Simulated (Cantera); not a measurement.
Charge: 1 mol FeS₂, 0.7 mol SO₂, a varied amount of O₂, equilibrated at 10000 Pa.

Method: chemical equilibrium by Gibbs-energy minimisation in Cantera with the NASA 1993 tables (ideal gas, pure condensed phases). Candidate condensed phases: Fe, FeO, FeS, FeSO₄, FeS₂, Fe₂O₃, Fe₂(SO₄)₃, Fe₃O₄, S; 12 gas species. Metal and sulfide melt together well below either melting point, which pure phases cannot show. Mutual solubility and eutectic melting of coexisting phases are not modelled. The tables' stoichiometric FeO is somewhat more stable than real wüstite, so its field is too wide. FeO, FeS: taken at fixed stoichiometry. Rates play no part.

Stable condensed phases, one row left out:

```
T in °C \ n(O₂) in mol
         0.046 0.097   0.2  0.43   0.9   1.9     4   8.3
   1300      A     A     A     B     B     C     D     D
   1250      A     A     A     B     B     C     D     D
   1200      A     A     A     B     B     C     D     D
   1150      A     A     A     A     B     C     D     D
   1050      A     A     A     A     E     E     D     D
   1000      A     A     A     A     E     E     D     D
    950      A     A     A     A     E     E     D     D
    900      A     A     A     A     E     E     D     D
    850      A     A     A     A     E     E     D     D
    800      A     A     A     A     E     E     D     D
    750      A     A     A     A     E     E     D     D
```

A: FeS; B: FeO + FeS; C: FeO; D: Fe₂O₃; E: FeS + Fe₃O₄.

Question: Give the row for 1100 °C.

Answer: 0.046: FeS; 0.097: FeS; 0.2: FeS; 0.43: FeS; 0.9: FeO + FeS; 1.9: FeO; 4: Fe₂O₃; 8.3: Fe₂O₃.
